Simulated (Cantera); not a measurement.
Cantera run, input and output.

```python
import numpy as np
import cantera as ct

gas = ct.Solution("gri30.yaml")
gas.TPX = 625, 500000, {'C2H4': 1, 'O2': 2.14, 'N2': 6.86}
flame = ct.FreeFlame(gas, width=0.013)
flame.set_refine_criteria(ratio=3, slope=0.08, curve=0.16)
flame.transport_model = "mixture-averaged"
flame.solve(loglevel=0, auto=True)
z, T = flame.grid, flame.T
thick = (T[-1] - T[0]) / np.gradient(T, z).max()
show = ['C2H4', 'O2', 'NO', 'H', 'N2O', 'CO']
print(f"laminar burning velocity  {flame.velocity[0] * 100:.3f} cm/s")
print(f"burnt temperature         {T[-1]:.1f} K")
print(f"thermal thickness         {thick * 1e3:.4f} mm")
print(f"grid points               {len(z)}")
z0 = z[flame.heat_release_rate.argmax()]
print(f"{'z/mm':>9s}{'T/K':>9s}{'u/(m/s)':>9s}" + "".join(f"{s:>11s}" for s in show))
rows = []
for k in (-3, -2, -1.5, -1, -0.5, -0.25, 0, 0.25, 0.5, 1, 2, 4, 8):
    zz = z0 + k * thick
    rows.append([k * thick, np.interp(zz, z, T), np.interp(zz, z, flame.velocity),
                 *(np.interp(zz, z, flame.X[gas.species_index(s)]) for s in show)])
    print(f"{rows[-1][0] * 1e3:9.3f}{rows[-1][1]:9.1f}{rows[-1][2]:9.3f}" + "".join(f"{x:11.3e}" for x in rows[-1][3:]))
```

Output:

```
laminar burning velocity  267.666 cm/s
burnt temperature         2624.9 K
thermal thickness         0.0441 mm
grid points               152
     z/mm      T/K  u/(m/s)       C2H4         O2         NO          H        N2O         CO
   -0.132    625.0    2.678  9.995e-02  2.139e-01  1.889e-11  7.956e-14  2.419e-14  6.201e-07
   -0.088    625.3    2.684  9.979e-02  2.135e-01  4.965e-10  2.245e-11  9.742e-13  1.605e-05
   -0.066    626.6    2.695  9.955e-02  2.129e-01  2.341e-09  2.865e-10  5.492e-12  7.472e-05
   -0.044    641.1    2.773  9.861e-02  2.105e-01  2.665e-08  2.127e-08  9.080e-11  7.862e-04
   -0.022    861.3    3.805  8.798e-02  1.887e-01  7.559e-07  2.843e-05  3.185e-09  1.330e-02
   -0.011   1283.0    5.809  6.189e-02  1.463e-01  3.693e-06  6.570e-04  1.678e-08  4.362e-02
    0.000   1753.2    8.168  2.618e-02  9.298e-02  1.141e-05  2.906e-03  5.243e-08  8.742e-02
    0.011   2088.9    9.919  5.590e-03  5.225e-02  2.795e-05  6.267e-03  8.840e-08  1.209e-01
    0.022   2282.8   10.912  6.193e-04  2.772e-02  5.421e-05  9.517e-03  1.083e-07  1.358e-01
    0.044   2410.0   11.500  2.451e-06  8.792e-03  1.097e-04  1.327e-02  1.281e-07  1.340e-01
    0.088   2461.4   11.671  1.612e-10  3.064e-03  1.580e-04  1.377e-02  1.180e-07  1.234e-01
    0.176   2509.3   11.849  4.552e-14  1.885e-03  1.825e-04  1.139e-02  1.066e-07  1.204e-01
    0.352   2558.1   12.040  1.329e-18  1.129e-03  2.055e-04  8.386e-03  1.001e-07  1.201e-01
```

Computed with Cantera and GRI-Mech 3.0 (53 species, 325 reactions). GRI-Mech 3.0 was tuned for natural gas; its chemistry of ethylene as a main component is partial and can be far from experiment. Burning velocities carry a grid error of a few per cent, more on coarse grids.
